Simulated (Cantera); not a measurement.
Charge: 1 mol CHF3, 1.4 mol HCl, at 1.50 mbar.

Method: chemical equilibrium by Gibbs-energy minimisation in Cantera with the NASA 1993 tables (ideal gas, pure condensed phases). Candidate condensed phases: C, C6H6, C7H8, C8H18; 118 gas species. Rates play no part. All values below are at 2875 K.

Base state: HF 0.384, Cl 0.268, F 0.182, H 0.0768, C3 0.0511, CF 0.0160, C 0.00973, C2 0.00508 (mole fractions); condensed: gas only.

Q: What changes in the equilibrium state with this change: pressure from 1.50 mbar to 13.3 mbar?

A: 
| species | before | after |
|---|---|---|
| HF | 0.384 | 0.511 |
| Cl | 0.268 | 0.304 |
| F | 0.182 | 0.139 |
| H | 0.0768 | 0.0151 |
| C3 | 0.0511 | 0.00581 |
| CF | 0.0160 | 0.0123 |
| Cl2 | 1.84e-6 | 2.10e-5 |
| C | 0.00973 | 0.00110 |
| C(graphite), mol | 0 | 0.840 |
The tables' values for CCl are old estimates; treat these amounts as uncertain.
